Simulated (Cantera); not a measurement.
Feed: 1 mol SF₆, 0.075 mol SO₂, 0.091 mol O₂, equilibrated at 1623 K and 28.0 bar.

Cantera equilibrium calculation (NASA polynomials, part measured and part estimated; ideal gas, pure solids and liquids). Candidate condensed phases: S; 25 gas species. The tables' values for SOF₂, SF₅, SF₃ are old estimates; treat these amounts as uncertain. The numbers say what is thermodynamically allowed, not how fast it happens.

Base state: SF₆ 0.823, SO₂F₂ 0.0927, O₂ 0.0507, F 0.0161, SF₄ 0.0152, SOF₂ 0.00131, SF₅ 0.000843, F₂ 0.000356 (mole fractions); condensed: gas only.

### Question
What changes in the equilibrium state with this change: SF₆ replaced by H₂O?

### Answer
| species | before | after |
|---|---|---|
| H₂O | 0 | 0.858 |
| O₂ | 0.0507 | 0.0771 |
| SO₂ | 5.04e-6 | 0.0625 |
| SF₆ | 0.823 | 0 |
| SO₂F₂ | 0.0927 | 0 |
| F | 0.0161 | 0 |
| SF₄ | 0.0152 | 0 |
| SOF₂ | 0.00131 | 0 |
| SF₅ | 0.000843 | 0 |
| F₂ | 0.000356 | 0 |
Further candidate phases: H₂O, H₂SO₄.

### Question
What changes in the equilibrium state with this change: SO₂ from 0.075 to 0.25 mol?

### Answer
```tsv
species	before	after
SF₆	0.823	0.657
SO₂F₂	0.0927	0.257
SF₄	0.0152	0.0605
O₂	0.0507	0.00702
F	0.0161	0.00722
SO₂	5.04e-6	6.99e-5
SF₃	1.91e-5	0.000170
SOF₂	0.00131	0.00974
F₂	0.000356	7.10e-5
```
